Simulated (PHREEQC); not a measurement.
0.031 mol of Pyrite (FeS2) reacts with 1 kg of water at 25 °C by the database's rate law, with log area 0.6 (m² per mol), exponents 0.67, 0.5 (O2) and -0.11 (H+). Oxygen is held at 0.21 atm. CO2 from the air is kept out. Nothing may precipitate in this run.

Model: ion-association model, phreeqc.dat, run in PHREEQC.

```csv
time (s),pH,dissolved Fe (mol/kgw),dissolved S (mol/kgw)
43750,5.16,2.33e-6,4.65e-6
87500,4.89,4.35e-6,8.70e-6
131200,4.74,6.27e-6,1.25e-5
175000,4.63,8.14e-6,1.63e-5
218800,4.54,9.96e-6,1.99e-5
262500,4.47,1.17e-5,2.35e-5
306200,4.41,1.35e-5,2.70e-5
350000,4.36,1.52e-5,3.04e-5
393800,4.32,1.69e-5,3.39e-5
437500,4.28,1.86e-5,3.72e-5
481200,4.25,2.03e-5,4.06e-5
525000,4.21,2.20e-5,4.39e-5
568800,4.18,2.36e-5,4.72e-5
612500,4.16,2.52e-5,5.05e-5
656200,4.13,2.69e-5,5.37e-5
700000,4.11,2.85e-5,5.70e-5
```

Along this series the solution becomes supersaturated in solids that the run did not let form, among them Hematite.
